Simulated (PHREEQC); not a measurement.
## Alkaline etch or developer: an equilibrium model

Dissolve 0.0039 mol TMAH, 0.079 mol NaAlO2 and 0.0037 mol Na2CO3 per kg of water at 20 °C. Closed to the air; pH follows from the charge balance.

The numbers come from PHREEQC with the ion-association model, phreeqc.dat.

Q: Give the saturation index SI = log(IAP/K) of Al(OH)3(a) (Al(OH)3), Gibbsite (Al(OH)3), before anything precipitates. Which could form?

A: Al(OH)3(a) -0.79; Gibbsite +1.94. Supersaturated: Gibbsite. (pH 11.65.)

(CH3)4N+ isn't in the database: it is added as a free cation with an ion size of 4 Å.
